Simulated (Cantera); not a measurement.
Feed: 1 mol CCl₄, 0.23 mol CH₄, 0.25 mol HCl, equilibrated at 2448.15 K and 13.3 mbar.

Cantera equilibrium calculation (NASA polynomials, part measured and part estimated; ideal gas, pure solids and liquids). Candidate condensed phases: C, C₆H₆, C₇H₈, C₈H₁₈; 91 gas species. The numbers say what is thermodynamically allowed, not how fast it happens.

Base state: Cl 0.728, HCl 0.261, H 0.00758, H₂ 0.00193, Cl₂ 0.000783, C₂HCl 2.38e-5, C₂H₂ (acetylene) 1.67e-5, C₃ 1.63e-5 (mole fractions); condensed: C(graphite).

Question: What changes in the equilibrium state with this change: CCl₄ replaced by CHF₃?

Answer: 
```tsv
species	before	after
HF	0	0.704
F	0	0.156
Cl	0.728	0.0803
HCl	0.261	0.000930
CF₂	0	0.0533
CF	0	0.00432
CF₄	0	0.000736
CF₃	0	0.000449
C(graphite), mol	1.23	1.05
```

Question: What changes in the equilibrium state with this change: CCl₄ replaced by CF₄?

Answer: 
```
species           before     after
----------------  ------  --------
HF                     0     0.351
F                      0     0.321
CF₂                    0     0.227
Cl                 0.728    0.0747
CF₄                    0    0.0133
HCl                0.261  0.000209
CF                     0   0.00891
CF₃                    0   0.00394
ClF                    0   5.93e-5
C(graphite), mol    1.23     0.386
```
Gases not in the tables: C₂F₆ and larger saturated fluorocarbons.
